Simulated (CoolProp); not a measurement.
The fluid at 293.15 K and 0.192 MPa is compressed adiabatically to 0.74 MPa with isentropic efficiency 0.8. The same conditions are run with several fluids, on thermodynamics alone (safety and materials aside).

Model: reference Helmholtz-energy equation of state of each fluid (1-butene: Lemmon 2005; R125: Lemmon 2005; sulfur dioxide: Gao 2016; nitrous oxide: Lemmon 2006; CH2F2 (R32): Tillner-Roth 1997), in CoolProp.

```csv
fluid,work (kJ/kg),final temperature (K),final density (kg/m³)
1-butene,(withheld),346.6,(withheld)
R125,(withheld),(withheld),33.9
sulfur dioxide,71.0,406.0,14.6
nitrous oxide,(withheld),410.3,9.68
CH2F2 (R32),(withheld),394.1,(withheld)
```

Q: What belongs in the gaps?

A: 
- 1-butene, work (kJ/kg): 71.3
- 1-butene, final density (kg/m³): 16.7
- R125, work (kJ/kg): 34.6
- R125, final temperature (K): 340.3
- nitrous oxide, work (kJ/kg): 107
- CH2F2 (R32), work (kJ/kg): 87.2
- CH2F2 (R32), final density (kg/m³): 12.2
